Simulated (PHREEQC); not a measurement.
PHREEQC input (ion-association model, wateq4f.dat):

```
SOLUTION 1
  temp 25
  units mol/kgw
  pH 7 charge
  K 0.0019
  S(6) 0.14
  Na 0.28
END
```

Output (species under 1e-08 mol/kgw left out):

```
Initial solution 1.

-----------------------------Solution composition------------------------------

	Elements           Molality       Moles

	K                 1.900e-03   1.900e-03
	Na                2.800e-01   2.800e-01
	S(6)              1.400e-01   1.400e-01

----------------------------Description of solution----------------------------

                                       pH  =  11.100      Charge balance
                                       pe  =   4.000
                        Activity of water  =   0.993
                 Ionic strength (mol/kgw)  =   3.578e-01
                       Mass of water (kg)  =   1.000e+00
                 Total alkalinity (eq/kg)  =   1.900e-03
                       Temperature (°C)  =  25.00
                  Electrical balance (eq)  =  -1.958e-10
 Percent error, 100*(Cat-|An|)/(Cat+|An|)  =  -0.00
                               Iterations  =   8
                                  Total H  = 1.110143e+02
                                  Total O  = 5.606812e+01

----------------------------Distribution of species----------------------------

                                               Log       Log       Log    mole V
   Species          Molality    Activity  Molality  Activity     Gamma  cm³/mol

   OH-             1.900e-03   1.253e-03    -2.721    -2.902    -0.181     (0)
   H2O             5.551e+01   9.933e-01     1.744    -0.003     0.000     18.07
K             1.900e-03
   K+              1.628e-03   1.087e-03    -2.788    -2.964    -0.175     (0)
   KSO4-           2.719e-04   1.934e-04    -3.566    -3.714    -0.148     (0)
Na            2.800e-01
   Na+             2.482e-01   1.782e-01    -0.605    -0.749    -0.144     (0)
   NaSO4-          3.178e-02   2.260e-02    -1.498    -1.646    -0.148     (0)
S(6)          1.400e-01
   SO4-2           1.079e-01   2.531e-02    -0.967    -1.597    -0.630     (0)
   NaSO4-          3.178e-02   2.260e-02    -1.498    -1.646    -0.148     (0)
   KSO4-           2.719e-04   1.934e-04    -3.566    -3.714    -0.148     (0)

------------------------------Saturation indices-------------------------------

  Phase               SI** log IAP   log K(298 K,   1 atm)

  H2(g)           -30.20    -33.35   -3.15  H2
  H2O(g)           -1.51     -0.00    1.51  H2O
  Mirabilite       -2.01     -3.12   -1.11  Na2SO4:10H2O
  O2(g)           -22.79    -25.68   -2.89  O2
  Thenardite       -2.92     -3.09   -0.18  Na2SO4

**For a gas, SI = log10(fugacity). Fugacity = pressure * phi / 1 atm.
  For ideal gases, phi = 1.
```

No solid was allowed to form. Complexes and solids missing from the database can't appear. Rows of some solids may be left out of the saturation table. The pe isn't typed and stays at its default of 4, so the indices of metals, sulfur and redox gases mean little.
